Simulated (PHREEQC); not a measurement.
A made-up water analysis in mg/L, 25 °C, pH 7.32, pe 1.4: Na 163; K 77.6; Ca 5.08; Mg 3.87; Cl 155; S(6) as SO4 164; Alkalinity as HCO3 116; Li 1.9; Ba 11.

Valence states are taken as typed.

Model: ion-association model, phreeqc.dat, run in PHREEQC.

No solid was allowed to form.

Task: Order these Mg species by the share of Mg that they hold, largest first: MgHCO3+, Mg+2, MgSO4.

Result: Mg+2 (85 %), MgSO4 (14 %), MgHCO3+ (1.2 %)

The pH is 7.32 and the ionic strength 0.0116 mol/kgw. Examples of supersaturated solids here: Barite. Others may be too.
